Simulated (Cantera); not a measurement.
## Adiabatic ignition

An adiabatic, constant-pressure homogeneous reactor starts with C2H4 : O2 : N2 = 1 : 4.69 : 27.7 (molar parts), equivalence ratio 0.64, at 1025 K and 5.00 bar.

Detailed kinetics in Cantera: GRI-Mech 3.0 (53 species, 325 reactions). GRI-Mech 3.0 was tuned for natural gas; its chemistry of ethylene as a main component is partial and can be far from experiment.

| t (s) | T (K) | x C2H4 | x O2 | x HO2 | x NO | x H2O | x O |
|---|---|---|---|---|---|---|---|
| 1.00e-6 | 1025 | 0.0299 | 0.140 | <1e-12 | <1e-12 | <1e-12 | <1e-12 |
| 2.80e-6 | 1025 | 0.0299 | 0.140 | <1e-12 | <1e-12 | <1e-12 | <1e-12 |
| 7.82e-6 | 1025 | 0.0299 | 0.140 | <1e-12 | <1e-12 | <1e-12 | <1e-12 |
| 2.19e-5 | 1025 | 0.0299 | 0.140 | <1e-12 | <1e-12 | <1e-12 | <1e-12 |
| 6.11e-5 | 1025 | 0.0299 | 0.140 | <1e-12 | <1e-12 | <1e-12 | <1e-12 |
| 0.000171 | 1025 | 0.0299 | 0.140 | <1e-12 | <1e-12 | <1e-12 | <1e-12 |
| 0.000478 | 1025 | 0.0299 | 0.140 | <1e-12 | <1e-12 | <1e-12 | <1e-12 |
| 0.00134 | 1025 | 0.0299 | 0.140 | 1.63e-12 | <1e-12 | <1e-12 | <1e-12 |
| 0.00374 | 1025 | 0.0299 | 0.140 | 6.17e-12 | <1e-12 | 1.69e-12 | <1e-12 |
| 0.0105 | 1025 | 0.0299 | 0.140 | 2.46e-11 | <1e-12 | 7.03e-12 | <1e-12 |
| 0.0292 | 1025 | 0.0299 | 0.140 | 1.65e-10 | <1e-12 | 5.06e-11 | <1e-12 |
| 0.0818 | 1025 | 0.0299 | 0.140 | 1.02e-8 | <1e-12 | 3.36e-9 | <1e-12 |
| 0.229 | 2083 | <1e-12 | 0.0499 | 1.53e-6 | 0.00100 | 0.0593 | 0.000124 |
| 0.639 | 2078 | <1e-12 | 0.0488 | 1.48e-6 | 0.00318 | 0.0593 | 0.000118 |
| 1.79 | 2075 | <1e-12 | 0.0482 | 1.45e-6 | 0.00451 | 0.0593 | 0.000115 |
| 5.00 | 2075 | <1e-12 | 0.0481 | 1.45e-6 | 0.00460 | 0.0593 | 0.000115 |
x: mole fraction; the columns are a selection and need not sum to one.

```json
{
  "time_of_steepest_temperature_rise": "0.113 s",
  "temperature at 5.00 s": "2075 K",
  "equilibrium_temperature": "2075 K",
  "x(C2H4) at 5.00 s": "<1e-12 (gas-phase equilibrium <1e-12)",
  "x(O2) at 5.00 s": "0.0481 (gas-phase equilibrium 0.0481)",
  "x(HO2) at 5.00 s": "1.45e-6 (gas-phase equilibrium 1.45e-6)"
}
```
